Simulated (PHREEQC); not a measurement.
## Leach liquor: speciation

A solution holds 0.088 mol HCl, 5.7e-05 mol MnSO4 and 0.094 mol Fe2(SO4)3 per kg of water, at 25 °C and 300 atm. Closed to the air; pH follows from the charge balance.

Computed with PHREEQC (ion-association model, phreeqc.dat).

Give the saturation index SI = log(IAP/K) of Goethite (FeOOH), Hematite (Fe2O3), before anything precipitates. Which could form?

Goethite +2.49; Hematite +6.95. Supersaturated: Goethite, Hematite. (pH 1.54.)

Under pressure, the constants of complexes without a molar volume in the database are unreliable.
